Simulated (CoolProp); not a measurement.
CHF3 (R23) at 293.15 K and 3.12 MPa is throttled through a valve to 1.12 MPa with no heat exchange. Each further row changes one setting.

Model: reference Helmholtz-energy equation of state, Penoncello 2003, in CoolProp.

| case | temperature change (K) | final density (kg/m³) |
|---|---|---|
| as stated | -33.8 | 43.2 |
| outlet pressure 0.336 MPa | -51.7 | 12.4 |
| outlet pressure 1.46 MPa | -27.1 | 57.3 |
